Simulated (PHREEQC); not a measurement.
PHREEQC input (ion-association model, wateq4f.dat):

```
SOLUTION 1
  temp 25
  units mol/kgw
  pH 7 charge
  S(6) 0.00019
  Ag 0.00038
  N(5) 0.1222
  Na 0.12
  Cu(2) 0.0011
END
```

Output (species under 1e-08 mol/kgw left out):

```
Initial solution 1.

-----------------------------Solution composition------------------------------

	Elements           Molality       Moles

	Ag                3.800e-04   3.800e-04
	Cu(2)             1.100e-03   1.100e-03
	N(5)              1.222e-01   1.222e-01
	Na                1.200e-01   1.200e-01
	S(6)              1.900e-04   1.900e-04

----------------------------Description of solution----------------------------

                                       pH  =   5.395      Charge balance
                                       pe  =   4.000
                        Activity of water  =   0.996
                 Ionic strength (mol/kgw)  =   1.238e-01
                       Mass of water (kg)  =   1.000e+00
                 Total alkalinity (eq/kg)  =   2.564e-12
                       Temperature (°C)  =  25.00
                  Electrical balance (eq)  =   3.929e-12
 Percent error, 100*(Cat-|An|)/(Cat+|An|)  =   0.00
                               Iterations  =   9
                                  Total H  = 1.110124e+02
                                  Total O  = 5.587358e+01

----------------------------Distribution of species----------------------------

                                               Log       Log       Log    mole V
   Species          Molality    Activity  Molality  Activity     Gamma  cm³/mol

   H+              4.930e-06   4.026e-06    -5.307    -5.395    -0.088      0.00
   H2O             5.551e+01   9.959e-01     1.744    -0.002     0.000     18.07
Ag            3.800e-04
   Ag+             3.670e-04   2.824e-04    -3.435    -3.549    -0.114     (0)
   AgNO3           1.265e-05   1.302e-05    -4.898    -4.885     0.012     (0)
   AgSO4-          3.809e-07   2.931e-07    -6.419    -6.533    -0.114     (0)
Cu(2)         1.100e-03
   Cu+2            1.091e-03   4.112e-04    -2.962    -3.386    -0.424     (0)
   CuSO4           4.344e-06   4.469e-06    -5.362    -5.350     0.012     (0)
   CuOH+           1.349e-06   1.017e-06    -5.870    -5.993    -0.123     (0)
   Cu2(OH)2+2      1.291e-06   4.527e-07    -5.889    -6.344    -0.455     (0)
   Cu(OH)2         5.109e-07   5.257e-07    -6.292    -6.279     0.012     (0)
N(5)          1.222e-01
   NO3-            1.222e-01   8.991e-02    -0.913    -1.046    -0.133     (0)
   AgNO3           1.265e-05   1.302e-05    -4.898    -4.885     0.012     (0)
Na            1.200e-01
   Na+             1.200e-01   9.239e-02    -0.921    -1.034    -0.113     (0)
   NaSO4-          3.179e-05   2.465e-05    -4.498    -4.608    -0.110     (0)
S(6)          1.900e-04
   SO4-2           1.535e-04   5.323e-05    -3.814    -4.274    -0.460     (0)
   NaSO4-          3.179e-05   2.465e-05    -4.498    -4.608    -0.110     (0)
   CuSO4           4.344e-06   4.469e-06    -5.362    -5.350     0.012     (0)
   AgSO4-          3.809e-07   2.931e-07    -6.419    -6.533    -0.114     (0)
   HSO4-           2.734e-08   2.084e-08    -7.563    -7.681    -0.118     (0)

------------------------------Saturation indices-------------------------------

  Phase               SI** log IAP   log K(298 K,   1 atm)

  Ag2O             -8.89      3.69   12.58  Ag2O
  AgMetal           5.96     -7.55  -13.51  Ag
  Antlerite        -1.15      7.14    8.29  Cu3(OH)4SO4
  Brochantite      -0.80     14.54   15.34  Cu4(OH)6SO4
  Chalcanthite     -5.03     -7.67   -2.64  CuSO4:5H2O
  Cu(OH)2          -1.24      7.40    8.64  Cu(OH)2
  Cu2(OH)3NO3      -0.88      8.36    9.24  Cu2(OH)3NO3
  CuOCuSO4        -11.79     -0.26   11.53  CuO:CuSO4
  CuSO4           -10.67     -7.66    3.01  CuSO4
  H2(g)           -18.79    -21.94   -3.15  H2
  H2O(g)           -1.51     -0.00    1.51  H2O
  Langite          -2.25     14.54   16.79  Cu4(OH)6SO4:H2O
  Mirabilite       -5.25     -6.36   -1.11  Na2SO4:10H2O
  O2(g)           -45.61    -48.50   -2.89  O2
  Tenorite         -0.22      7.40    7.62  CuO
  Thenardite       -6.16     -6.34   -0.18  Na2SO4

**For a gas, SI = log10(fugacity). Fugacity = pressure * phi / 1 atm.
  For ideal gases, phi = 1.
```

No solid was allowed to form. Rows of some solids may be left out of the saturation table. The pe isn't typed and stays at its default of 4, so the indices of metals, sulfur and redox gases mean little.
